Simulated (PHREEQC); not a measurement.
Geothermal or formation water

A made-up water analysis in mmol/kgw, 60 °C, pH 6.86, pe 9.3: Na 104; K 1.24; Ca 6.09; Mg 10.5; Cl 141; S(6) 1.44; Alkalinity (meq/kgw) 0.029; O(0) (counted as O atoms) 0.123; Sr 0.0764.

Valence states are taken as typed.

Equilibrium calculation in PHREEQC: ion-association model, phreeqc.dat.

Task: Give the saturation index SI = log(IAP/K) of Gypsum (CaSO4:2H2O), Celestite (SrSO4), Sylvite (KCl), before anything precipitates. Which could form?

Result: Gypsum -1.70; Celestite -1.38; Sylvite -5.10. All of them are undersaturated. (pH 6.86.)

Constants without temperature data keep their 25 °C values here.
